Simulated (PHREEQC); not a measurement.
**Polishing slurry liquid with arsenic or selenium liquor**

Solution A (0.0034 mol KOH, 3.5e-05 mol Al(NO3)3 and 0.0025 mol CO2 per kg of water) is mixed with solution B (39 mmol/kgw H3AsO4) at 25 °C; shares are by mass of water, 1 kg in all. Oxygen is held at 0.21 atm. The system is closed to CO2. Slow redox steps are shut off: nitrate isn't reduced. Precipitation was switched off in this run.

Equilibrium calculation in PHREEQC: ion-association model, wateq4f.dat.

Problem. Predict CO2 (mol/kgw), Al+3 (mol/kgw) at share of solution B = 0.65, 0.8.

Solution. 
| share of solution B | CO2 (mol/kgw) | Al+3 (mol/kgw) |
|---|---|---|
| 0.65 | 0.000875 | 1.22e-5 |
| 0.8 | 0.000500 | 7.00e-6 |

Somewhere in this series the solution is supersaturated in solids that the run did not let form, among them Al(OH)3(a). Complexes and solids missing from the database can't appear. The constant of AlAsO4:2H2O wasn't checked at its source and may be off.
